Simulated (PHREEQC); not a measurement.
PHREEQC input (Pitzer model, pitzer.dat):

```
SOLUTION 1
  temp 25
  units mol/kgw
  pH 7 charge
  Cl 0.1166
  Mg 0.0033
  C(4) 0.00064
  Na 0.00064
  K 0.11
END
```

Output:

```
Initial solution 1.

-----------------------------Solution composition------------------------------

	Elements           Molality       Moles

	C(4)              6.400e-04   6.400e-04
	Cl                1.166e-01   1.166e-01
	K                 1.100e-01   1.100e-01
	Mg                3.300e-03   3.300e-03
	Na                6.400e-04   6.400e-04

----------------------------Description of solution----------------------------

                                       pH  =   7.993      Charge balance
                                       pe  =   4.000
    Specific Conductance (µS/cm,  25°C)  = 14254
                        Density (g/cm³)  =   1.00248
                               Volume (L)  =   1.00607
                        Activity of water  =   0.996
                 Ionic strength (mol/kgw)  =   1.205e-01
                       Mass of water (kg)  =   1.000e+00
                 Total alkalinity (eq/kg)  =   6.400e-04
                       Total CO2 (mol/kg)  =   6.400e-04
                       Temperature (°C)  =  25.00
                  Electrical balance (eq)  =   3.501e-11
 Percent error, 100*(Cat-|An|)/(Cat+|An|)  =   0.00
                               Iterations  =  10
                         Gamma iterations  =   3
                      Osmotic coefficient  =   0.92077
                         Density of water  =   0.99704
                                  Total H  = 1.110131e+02
                                  Total O  = 5.550813e+01

----------------------------Distribution of species----------------------------

                                                    MacInnes  MacInnes
                                MacInnes       Log       Log       Log    mole V
   Species          Molality    Activity  Molality  Activity     Gamma  cm³/mol

   OH-             1.299e-06   9.912e-07    -5.886    -6.004    -0.117     -3.68
   H+              1.289e-08   1.017e-08    -7.890    -7.993    -0.103      0.00
   H2O             5.551e+01   9.962e-01     1.744    -0.002     0.000     18.07
C(4)          6.400e-04
   HCO3-           6.207e-04   4.699e-04    -3.207    -3.328    -0.121     25.24
   CO2             1.041e-05   1.053e-05    -4.982    -4.977     0.005     34.43
   CO3-2           6.868e-06   2.115e-06    -5.163    -5.675    -0.511     -2.50
   MgCO3           2.066e-06   2.066e-06    -5.685    -5.685     0.000    -17.09
Cl            1.166e-01
   Cl-             1.166e-01   8.796e-02    -0.933    -1.056    -0.122     18.37
K             1.100e-01
   K+              1.100e-01   8.317e-02    -0.959    -1.080    -0.121      9.26
Mg            3.300e-03
   Mg+2            3.298e-03   1.153e-03    -2.482    -2.938    -0.457    -21.08
   MgCO3           2.066e-06   2.066e-06    -5.685    -5.685     0.000    -17.09
   MgOH+           1.936e-07   1.752e-07    -6.713    -6.756    -0.043     (0)
Na            6.400e-04
   Na+             6.400e-04   4.907e-04    -3.194    -3.309    -0.115     -1.05

------------------------------Saturation indices-------------------------------

  Phase               SI** log IAP   log K(298 K,   1 atm)

  Bischofite       -9.65     -5.06    4.59  MgCl2:6H2O
  Brucite          -4.07    -14.95  -10.88  Mg(OH)2
  Carnallite      -11.62     -7.20    4.42  KMgCl3:6H2O
  CO2(g)           -3.51     -4.98   -1.47  CO2
  H2O(g)           -1.50     -0.00    1.50  H2O
  Halite           -5.95     -4.36    1.58  NaCl
  Kalicinite       -4.81    -14.75   -9.94  KHCO3
  Magnesite        -0.78     -8.61   -7.83  MgCO3
  MgCl2_2H2O      -19.61     -5.05   14.56  MgCl2:2H2O
  MgCl2_4H2O      -12.03     -5.06    6.98  MgCl2:4H2O
  Nahcolite        -6.23    -16.98  -10.74  NaHCO3
  Natron          -11.48    -12.31   -0.82  Na2CO3:10H2O
  Sylvite          -3.04     -2.14    0.90  KCl
  Trona           -17.89    -29.27  -11.38  Na3H(CO3)2:2H2O

**For a gas, SI = log10(fugacity). Fugacity = pressure * phi / 1 atm.
  For ideal gases, phi = 1.
```

This is a speciation only: nothing precipitates in the calculation. Rows of some solids may be left out of the saturation table. The pe isn't typed and stays at its default of 4, so the indices of metals, sulfur and redox gases mean little.
